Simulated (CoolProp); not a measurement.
A single-stage vapour-compression cycle with the fluid: evaporating at 315.15 K (dew point), condensing at 354.15 K (bubble point), superheat 5 K, subcooling 0 K, compressor efficiency 0.9, no pressure losses. The same conditions are run with several fluids, on thermodynamics alone (safety and materials aside).

Values from CoolProp's reference Helmholtz-energy equation of state of each fluid (CF3OCH3 (HFE-143m): Akasaka 2012; dimethyl ether: Wu 2011; hydrogen sulfide: Lemmon 2006; propane: Lemmon 2009; R1234ze(E): Thol 2016; R22: Kamei 1995).

| fluid | cooling COP | pressure ratio | discharge temperature (K) | refrigerating effect (kJ/kg) | volumetric capacity (kJ/m³) |
|---|---|---|---|---|---|
| CF3OCH3 (HFE-143m) | 4.95 | 2.47 | 361.4 | 102 | 4380 |
| dimethyl ether | 5.67 | 2.43 | 367.6 | 277 | 5280 |
| hydrogen sulfide | 4.88 | 2.16 | 396.1 | 277 | 13600 |
| propane | 4.56 | 2.23 | 364.5 | 184 | 5630 |
| R1234ze(E) | 5.05 | 2.54 | 359.4 | 97.3 | 4060 |
| R22 | 4.79 | 2.32 | 375.7 | 109 | 7330 |
